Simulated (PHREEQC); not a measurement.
A solution holds 0.18 mol/kgw Cu(NO3)2 and 0.0058 mol/kgw NaCl, at 25 °C. Closed to the air; pH follows from the charge balance.

Equilibrium calculation in PHREEQC: ion-association model, wateq4f.dat.

Give the saturation index SI = log(IAP/K) of Atacamite (Cu2(OH)3Cl), Tenorite (CuO), Cu(OH)2 (Cu(OH)2), Cu2(OH)3NO3 (Cu2(OH)3NO3), before anything precipitates. Which could form?

Atacamite -0.22; Tenorite -0.76; Cu(OH)2 -1.79; Cu2(OH)3NO3 -0.30. All of them are undersaturated. (pH 4.11.)

A positive SI says that a solid can form, not how fast.
